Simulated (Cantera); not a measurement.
A closed system holds: 1 mol acetone, 40 mol H₂, 3.3 mol N₂, 0.045 mol H₂O, at 1375 °C and 13.3 mbar.

Cantera equilibrium calculation (NASA polynomials, part measured and part estimated; ideal gas, pure solids and liquids). Candidate condensed phases: C, C₆H₆, C₇H₈, C₈H₁₈, H₂O; 136 gas species. The feed counts by its element totals alone. Equilibrium is a limit: real reactors are often held back by kinetics, nucleation or transport.

Base state: H₂ 0.907, N₂ 0.0693, CO 0.0220, H 0.000735, HCN 0.000684, C₂H₂ (acetylene) 4.06e-5, HNC 1.79e-5, CH₄ 1.47e-5 (mole fractions); condensed: C(graphite).

Task: What changes in the equilibrium state with this change: acetone replaced by CO?

Result: 
```tsv
species	before	after
H₂	0.907	0.901
N₂	0.0693	0.0744
CO	0.0220	0.0225
H₂O	1.74e-7	0.00101
C₂H₂ (acetylene)	4.06e-5	<1e-9
CH₄	1.47e-5	2.54e-9
HCN	0.000684	1.24e-7
HNC	1.79e-5	3.24e-9
H	0.000735	0.000732
C(graphite), mol	1.92	0
```

Task: What changes in the equilibrium state with this change: acetone replaced by CH₃OH?

Result: 
| species | before | after |
|---|---|---|
| H₂ | 0.907 | 0.906 |
| N₂ | 0.0693 | 0.0712 |
| CO | 0.0220 | 0.0216 |
| H₂O | 1.74e-7 | 0.000964 |
| C₂H₂ (acetylene) | 4.06e-5 | <1e-9 |
| CH₄ | 1.47e-5 | 2.58e-9 |
| C(graphite), mol | 1.92 | 0 |
